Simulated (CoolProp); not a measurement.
A simple Rankine cycle with CF3OCH3 (HFE-143m): condensing at 305.15 K, boiler at 2.82 MPa, turbine inlet 370 K, turbine efficiency 0.65, pump efficiency 0.7, no recuperator. Each further row changes one setting.

Model: reference Helmholtz-energy equation of state, Akasaka 2012, in CoolProp.

| case | thermal efficiency (%) | net work (kJ/kg) | heat in (kJ/kg) | turbine exit temperature (K) | volume ratio over the turbine |
|---|---|---|---|---|---|
| as stated | 7.6 | 15.2 | 199 | 315.8 | 5.09 |
| turbine inlet 390 K | ? | ? | 232 | 343.2 | 4.58 |
| condensing temperature 297.15 K | 8.7 | 18.2 | 211 | 309.7 | 6.46 |
| boiler pressure 1.97 MPa | ? | 14.2 | ? | 337.2 | 3.04 |
| turbine efficiency 0.55 | ? | 12.4 | 199 | ? | ? |

Question: Fill in the missing entries.

Answer: 
- turbine inlet 390 K, thermal efficiency (%): 8.0
- turbine inlet 390 K, net work (kJ/kg): 18.6
- boiler pressure 1.97 MPa, thermal efficiency (%): 6.4
- boiler pressure 1.97 MPa, heat in (kJ/kg): 221
- turbine efficiency 0.55, thermal efficiency (%): 6.3
- turbine efficiency 0.55, turbine exit temperature (K): 318.3
- turbine efficiency 0.55, volume ratio over the turbine: 5.16
